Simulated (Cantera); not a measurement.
An adiabatic, constant-volume homogeneous reactor starts with C2H4 : O2 : N2 = 1 : 4.35 : 30 (molar parts), at 1248 K and 0.380 bar. Integrator tolerance rtol = 1e-08.

Model: GRI-Mech 3.0 (53 species, 325 reactions), integrated in Cantera. GRI-Mech 3.0 was tuned for natural gas; its chemistry of ethylene as a main component is partial and can be far from experiment.

**Question.** What does this change do: initial temperature 1248 to 1075 K?

**Answer.** 
```json
[
 {"quantity": "time of steepest temperature rise", "before": "0.484 ms", "after": "9.39 ms"},
 {"quantity": "temperature at 2.00 s", "before": "2385 K", "after": "2282 K"},
 {"quantity": "equilibrium temperature", "before": "2385 K", "after": "2282 K"},
 {"quantity": "x(C2H4) at 2.00 s", "before": "<1e-12 (gas-phase equilibrium <1e-12)", "after": "<1e-12 (gas-phase equilibrium <1e-12)"},
 {"quantity": "x(O2) at 2.00 s", "before": "0.0356 (gas-phase equilibrium 0.0356)", "after": "0.0355 (gas-phase equilibrium 0.0355)"},
 {"quantity": "x(HO2) at 2.00 s", "before": "1.84e-6 (gas-phase equilibrium 1.84e-6)", "after": "1.41e-6 (gas-phase equilibrium 1.41e-6)"},
 {"quantity": "x(C2H6) at 2.00 s", "before": "<1e-12 (gas-phase equilibrium <1e-12)", "after": "<1e-12 (gas-phase equilibrium <1e-12)"},
 {"quantity": "x(CO2) at 2.00 s", "before": "0.0502 (gas-phase equilibrium 0.0502)", "after": "0.0531 (gas-phase equilibrium 0.0531)"}
]
```

**Question.** What does this change do: O2 4.35 to 2.2 parts?

**Answer.** 
```json
[
 {"quantity": "time of steepest temperature rise", "before": "0.484 ms", "after": "0.656 ms"},
 {"quantity": "temperature at 2.00 s", "before": "2385 K", "after": "2174 K"},
 {"quantity": "equilibrium temperature", "before": "2385 K", "after": "2174 K"},
 {"quantity": "x(C2H4) at 2.00 s", "before": "<1e-12 (gas-phase equilibrium <1e-12)", "after": "<1e-12 (gas-phase equilibrium <1e-12)"},
 {"quantity": "x(O2) at 2.00 s", "before": "0.0356 (gas-phase equilibrium 0.0356)", "after": "1.86e-5 (gas-phase equilibrium 1.86e-5)"},
 {"quantity": "x(HO2) at 2.00 s", "before": "1.84e-6 (gas-phase equilibrium 1.84e-6)", "after": "3.02e-9 (gas-phase equilibrium 3.02e-9)"},
 {"quantity": "x(C2H6) at 2.00 s", "before": "<1e-12 (gas-phase equilibrium <1e-12)", "after": "<1e-12 (gas-phase equilibrium <1e-12)"},
 {"quantity": "x(CO2) at 2.00 s", "before": "0.0502 (gas-phase equilibrium 0.0502)", "after": "0.0243 (gas-phase equilibrium 0.0243)"}
]
```
